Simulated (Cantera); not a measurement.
What does this Cantera script print?

```python
import numpy as np
import cantera as ct

gas_names = """
    C CH CH2 CH3 CH2OH CH3O CH4 CH3OH CO CO2 COOH C2 C2H CHCO,ketyl C2H2,acetylene C2H2,vinylidene
    CH2CO,ketene C2H3,vinyl CH3CO,acetyl C2H4 C2H4O,ethylen CH3CHO,ethanal CH3COOH (HCOOH)2 C2H5 C2H6
    CH3OCH3 C2H5OH C2O C3 C3H3,propargyl C3H4,allene C3H4,propyne C3H4,cyclo- C3H5,allyl C3H6,propylene
    C3H6,cyclo- C3H6O C3H7,n-propyl C3H7,i-propyl C3H8 C3H8O,1propanol C3H8O,2propanol C3O2 C4 C4H2
    C4H4,1,3-cyclo- C4H6,butadiene C4H6,2-butyne C4H6,cyclo- C4H8,1-butene C4H8,cis2-buten
    C4H8,tr2-butene C4H8,isobutene C4H8,cyclo- (CH3COOH)2 C4H9,n-butyl C4H9,i-butyl C4H9,s-butyl
    C4H9,t-butyl C4H10,isobutane C4H10,n-butane C5 C5H6,1,3cyclo- C5H8,cyclo- C5H10,1-pentene
    C5H10,cyclo- C5H11,pentyl C5H11,t-pentyl C5H12,n-pentane C5H12,i-pentane CH3C(CH3)2CH3 C6H2
    C6H5,phenyl C6H5O,phenoxy C6H6 C6H5OH,phenol C6H10,cyclo- C6H12,1-hexene C6H12,cyclo- C6H13,n-hexyl
    C7H7,benzyl C7H8 C7H8O,cresol C7H14,1-heptene C7H15,n-heptyl C7H16,n-heptane C8H8,styrene
    C8H10,ethylbenz C8H16,1-octene C8H17,n-octyl C8H18,isooctane C8H18,n-octane C9H19,n-nonyl
    C10H8,naphthale C10H21,n-decyl C12H9,o-bipheny C12H10,bipheny H HCO HO2 H2 HCHO,formaldehy HCOOH H2O
    H2O2 O OH O2 O3 Si SiC SiC2 SiC4H12 SiH SiH2 SiH3 SiH4 SiO SiO2 Si2 Si2C Si3
""".split()
cond_names = """
    C(gr) C6H6(L) C7H8(L) C8H18(L),n-octa H2O(s) H2O(L) Si(cr) Si(L) SiC(b) SiO2(Lqz) SiO2(hqz) SiO2(L)
""".split()


def load(file, names, dense=False):
    # The tables refer to 1 bar. Condensed volumes are neglected.
    table = {s.name: s for s in ct.Species.list_from_file(file)}
    out = []
    for n in names:
        d = dict(table[n].input_data)
        d["thermo"] = dict(d["thermo"], **{"reference-pressure": 1e5})
        if dense:
            d["equation-of-state"] = {"model": "constant-volume", "density": "1e6 g/cm^3"}
        out.append(ct.Species.from_dict(d))
    return out


gas = ct.Solution(thermo="ideal-gas", species=load("nasa_gas.yaml", gas_names))
cond = {s.name: ct.Solution(thermo="fixed-stoichiometry", species=[s], name=s.name)
        for s in load("nasa_condensed.yaml", cond_names, dense=True)}
atoms = {
    'TEOS': {'Si': 1, 'C': 8, 'H': 20, 'O': 4},
    'O3': {'O': 3},
}
top_T = {'C(gr)': 4500, 'SiC(b)': 3050}  # K; cautious upper limits of use, not melting points


def equilibrate(T, P, feed):
    n = {}
    for name, mol in feed.items():
        for a, k in atoms[name].items():
            n[a] = n.get(a, 0.0) + k * mol
    gas.TPX = T, P, n
    mass = sum(n.values()) * gas.mean_molecular_weight
    gas.equilibrate("TP")
    valid = [c for c in cond.values() if c.min_temp <= T <= top_T.get(c.name, c.max_temp)]
    mix = ct.Mixture([(gas, mass / gas.mean_molecular_weight)] + [(c, 0.0) for c in valid])
    mix.T, mix.P = T, P
    mix.equilibrate("TP", solver="vcs", rtol=1e-11, max_steps=5000)
    return mix


results = []
P = 6.8  # Pa
for T in [1200, 1250, 1300, 1350, 1400, 1450, 1500, 1550, 1600, 1650, 1700, 1750]:
    for m in [0.65, 0.78, 0.95, 1.1, 1.4, 1.7, 2, 2.5, 3, 3.6, 4.4, 5.3]:
        feed = {'TEOS': 1, 'O3': m}  # mol
        mix = equilibrate(T, P, feed)
        results.append((T, P, feed, dict(zip(mix.species_names, mix.species_moles))))

for T, P, feed, n in results:
    print(f"{T:7g} {feed['O3']:10.4g}  " + (" + ".join(c for c in cond_names if n.get(c, 0) > 1e-12) or "gas only"))
```

Result:

```
   1200       0.65  C(gr) + SiC(b)
   1200       0.78  C(gr) + SiC(b)
   1200       0.95  C(gr) + SiC(b)
   1200        1.1  SiC(b) + SiO2(hqz)
   1200        1.4  SiC(b) + SiO2(hqz)
   1200        1.7  SiC(b) + SiO2(hqz)
   1200          2  SiO2(hqz)
   1200        2.5  SiO2(hqz)
   1200          3  SiO2(hqz)
   1200        3.6  SiO2(hqz)
   1200        4.4  SiO2(hqz)
   1200        5.3  SiO2(hqz)
   1250       0.65  C(gr) + SiC(b)
   1250       0.78  C(gr) + SiC(b)
   1250       0.95  C(gr) + SiC(b)
   1250        1.1  SiC(b) + SiO2(hqz)
   1250        1.4  SiC(b) + SiO2(hqz)
   1250        1.7  SiC(b) + SiO2(hqz)
   1250          2  SiO2(hqz)
   1250        2.5  SiO2(hqz)
   1250          3  SiO2(hqz)
   1250        3.6  SiO2(hqz)
   1250        4.4  SiO2(hqz)
   1250        5.3  SiO2(hqz)
   1300       0.65  C(gr) + SiC(b)
   1300       0.78  C(gr) + SiC(b)
   1300       0.95  C(gr) + SiC(b)
   1300        1.1  SiC(b)
   1300        1.4  SiC(b) + SiO2(hqz)
   1300        1.7  SiC(b) + SiO2(hqz)
   1300          2  SiO2(hqz)
   1300        2.5  SiO2(hqz)
   1300          3  SiO2(hqz)
   1300        3.6  SiO2(hqz)
   1300        4.4  SiO2(hqz)
   1300        5.3  SiO2(hqz)
   1350       0.65  C(gr) + SiC(b)
   1350       0.78  C(gr) + SiC(b)
   1350       0.95  C(gr) + SiC(b)
   1350        1.1  SiC(b)
   1350        1.4  SiC(b)
   1350        1.7  SiO2(hqz)
   1350          2  SiO2(hqz)
   1350        2.5  SiO2(hqz)
   1350          3  SiO2(hqz)
   1350        3.6  SiO2(hqz)
   1350        4.4  SiO2(hqz)
   1350        5.3  SiO2(hqz)
   1400       0.65  C(gr) + SiC(b)
   1400       0.78  C(gr) + SiC(b)
   1400       0.95  C(gr) + SiC(b)
   1400        1.1  SiC(b)
   1400        1.4  SiC(b)
   1400        1.7  SiO2(hqz)
   1400          2  SiO2(hqz)
   1400        2.5  SiO2(hqz)
   1400          3  SiO2(hqz)
   1400        3.6  SiO2(hqz)
   1400        4.4  SiO2(hqz)
   1400        5.3  SiO2(hqz)
   1450       0.65  C(gr) + SiC(b)
   1450       0.78  C(gr) + SiC(b)
   1450       0.95  C(gr) + SiC(b)
   1450        1.1  SiC(b)
   1450        1.4  SiC(b)
   1450        1.7  SiO2(hqz)
   1450          2  SiO2(hqz)
   1450        2.5  SiO2(hqz)
   1450          3  SiO2(hqz)
   1450        3.6  SiO2(hqz)
   1450        4.4  SiO2(hqz)
   1450        5.3  SiO2(hqz)
   1500       0.65  C(gr) + SiC(b)
   1500       0.78  C(gr) + SiC(b)
   1500       0.95  C(gr) + SiC(b)
   1500        1.1  SiC(b)
   1500        1.4  SiC(b)
   1500        1.7  SiO2(hqz)
   1500          2  SiO2(hqz)
   1500        2.5  SiO2(hqz)
   1500          3  SiO2(hqz)
   1500        3.6  SiO2(hqz)
   1500        4.4  SiO2(hqz)
   1500        5.3  SiO2(hqz)
   1550       0.65  C(gr) + SiC(b)
   1550       0.78  C(gr) + SiC(b)
   1550       0.95  C(gr) + SiC(b)
   1550        1.1  SiC(b)
   1550        1.4  SiC(b)
   1550        1.7  SiO2(hqz)
   1550          2  SiO2(hqz)
   1550        2.5  SiO2(hqz)
   1550          3  SiO2(hqz)
   1550        3.6  SiO2(hqz)
   1550        4.4  SiO2(hqz)
   1550        5.3  SiO2(hqz)
   1600       0.65  C(gr) + SiC(b)
   1600       0.78  C(gr) + SiC(b)
   1600       0.95  C(gr) + SiC(b)
   1600        1.1  SiC(b)
   1600        1.4  SiC(b)
   1600        1.7  SiO2(hqz)
   1600          2  SiO2(hqz)
   1600        2.5  SiO2(hqz)
   1600          3  SiO2(hqz)
   1600        3.6  SiO2(hqz)
   1600        4.4  SiO2(hqz)
   1600        5.3  SiO2(hqz)
   1650       0.65  C(gr) + SiC(b)
   1650       0.78  C(gr) + SiC(b)
   1650       0.95  C(gr) + SiC(b)
   1650        1.1  SiC(b)
   1650        1.4  SiC(b)
   1650        1.7  gas only
   1650          2  SiO2(hqz)
   1650        2.5  SiO2(hqz)
   1650          3  SiO2(hqz)
   1650        3.6  SiO2(hqz)
   1650        4.4  SiO2(hqz)
   1650        5.3  SiO2(hqz)
   1700       0.65  C(gr) + SiC(b)
   1700       0.78  C(gr) + SiC(b)
   1700       0.95  C(gr) + SiC(b)
   1700        1.1  SiC(b)
   1700        1.4  SiC(b)
   1700        1.7  gas only
   1700          2  SiO2(L)
   1700        2.5  SiO2(L)
   1700          3  SiO2(L)
   1700        3.6  SiO2(L)
   1700        4.4  SiO2(L)
   1700        5.3  SiO2(L)
   1750       0.65  C(gr) + SiC(b)
   1750       0.78  C(gr) + SiC(b)
   1750       0.95  C(gr) + SiC(b)
   1750        1.1  SiC(b)
   1750        1.4  SiC(b)
   1750        1.7  gas only
   1750          2  gas only
   1750        2.5  SiO2(L)
   1750          3  SiO2(L)
   1750        3.6  SiO2(L)
   1750        4.4  SiO2(L)
   1750        5.3  SiO2(L)
```

Method: chemical equilibrium by Gibbs-energy minimisation in Cantera with the NASA 1993 tables (ideal gas, pure condensed phases). The feed counts by its element totals alone. Mutual solubility and eutectic melting of coexisting phases are not modelled. The tables hold silica as quartz up to 1696 K and as liquid above; real silica turns to tridymite and cristobalite and melts near 1996 K.
